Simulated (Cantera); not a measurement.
# Fluorocarbon and chlorocarbon gases: CCl4

A closed system holds: 1 mol CCl4, equilibrated at 2748 K and 100 Torr.

These are equilibrium values from Cantera (NASA tables, ideal gas, pure condensed phases), not measurements of a reactor. Candidate condensed phases: C; 14 gas species. The tables' values for CCl are old estimates; treat these amounts as uncertain. Kinetics and transport are ignored.

| Property | Result |
|---|---|
| x(Cl) | 0.996 |
| x(Cl2) | 0.00371 |
| x(C3) | 0.000123 |
| x(C2Cl2) | 7.62e-5 |
| x(C) | 2.77e-5 |
| x(CCl) | 1.83e-5 |
| x(C2) | 1.19e-5 |
| x(CCl2) | 1.16e-5 |
| n(C(graphite)) | 0.998 mol |
| gas amount | 3.986 mol |
